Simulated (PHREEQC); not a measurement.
**Copper plating or etch bath**

Consider water at 25 °C with 2.4 mmol/kgw Cu(NO3)2. Closed to the air; pH follows from the charge balance.

All values are PHREEQC results (ion-association model, wateq4f.dat), not measurements.

Give the saturation index SI = log(IAP/K) of Cu(OH)2 (Cu(OH)2), Tenorite (CuO), Cu2(OH)3NO3 (Cu2(OH)3NO3), before anything precipitates. Which could form?

Cu(OH)2 -1.23; Tenorite -0.21; Cu2(OH)3NO3 -1.87. All of them are undersaturated. (pH 5.09.)
